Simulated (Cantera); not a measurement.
Charge: 1 mol CHF3, 7.4 mol H2, equilibrated at 59.0 Pa.

Cantera equilibrium calculation (NASA polynomials, part measured and part estimated; ideal gas, pure solids and liquids). Candidate condensed phases: C, C6H6, C7H8, C8H18; 95 gas species. Rates play no part. All values below are at 1425 °C.

Base state: H2 0.677, HF 0.318, H 0.00490, C2H2 (acetylene) 4.88e-5 (mole fractions); condensed: C(graphite).

### Question
What changes in the equilibrium state with this change: CHF3 replaced by C2F6?

### Answer
```json
[
 {"species": "HF", "before": "0.318", "after": "0.576"},
 {"species": "H2", "before": "0.677", "after": "0.420"},
 {"species": "H", "before": "0.00490", "after": "0.00386"},
 {"species": "C2H2 (acetylene)", "before": "4.88e-5", "after": "3.03e-5"},
 {"species": "C(graphite), mol", "before": "0.999", "after": "2.00"}
]
```
The feed counts by its element totals alone.
